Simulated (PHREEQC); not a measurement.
A solution holds 0.00098 mol MgSO4 per kg of water, at 63 °C. Closed to the air; pH follows from the charge balance.

Equilibrium calculation in PHREEQC: ion-association model, wateq4f.dat.

### Question
Give the saturation index SI = log(IAP/K) of Brucite (Mg(OH)2), Epsomite (MgSO4:7H2O), before anything precipitates. Which could form?

### Answer
Brucite -4.94; Epsomite -4.53. All of them are undersaturated.

Constants without temperature data keep their 25 °C values here.

A positive SI says that a solid can form, not how fast.
